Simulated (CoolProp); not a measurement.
A single-stage vapour-compression cycle with diethyl ether: evaporating at 318.15 K (dew point), condensing at 362.15 K (bubble point), superheat 10 K, subcooling 0 K, compressor efficiency 0.7, no pressure losses. Each further row changes one setting.

Values from CoolProp's reference Helmholtz-energy equation of state, Thol 2014.

```json
[
 {"case": "as stated", "cooling COP": "4.10", "pressure ratio": "3.47", "discharge temperature (K)": "369.5", "refrigerating effect (kJ/kg)": "257", "volumetric capacity (kJ/m³)": "1070"},
 {"case": "evaporating temperature 323.15 K", "cooling COP": "4.83", "pressure ratio": "2.96", "discharge temperature (K)": "369.5", "refrigerating effect (kJ/kg)": "___", "volumetric capacity (kJ/m³)": "___"},
 {"case": "condensing temperature 357.15 K", "cooling COP": "___", "pressure ratio": "3.07", "discharge temperature (K)": "365.2", "refrigerating effect (kJ/kg)": "270", "volumetric capacity (kJ/m³)": "1120"},
 {"case": "subcooling 5 K", "cooling COP": "4.31", "pressure ratio": "3.47", "discharge temperature (K)": "369.5", "refrigerating effect (kJ/kg)": "270", "volumetric capacity (kJ/m³)": "1120"},
 {"case": "superheat 20 K", "cooling COP": "4.22", "pressure ratio": "3.47", "discharge temperature (K)": "379.6", "refrigerating effect (kJ/kg)": "275", "volumetric capacity (kJ/m³)": "1100"},
 {"case": "compressor efficiency 0.6", "cooling COP": "3.52", "pressure ratio": "3.47", "discharge temperature (K)": "___", "refrigerating effect (kJ/kg)": "257", "volumetric capacity (kJ/m³)": "1070"}
]
```

### Question
What belongs in the gaps?

### Answer

- evaporating temperature 323.15 K, refrigerating effect (kJ/kg): 264
- evaporating temperature 323.15 K, volumetric capacity (kJ/m³): 1280
- condensing temperature 357.15 K, cooling COP: 4.78
- compressor efficiency 0.6, discharge temperature (K): 374.5
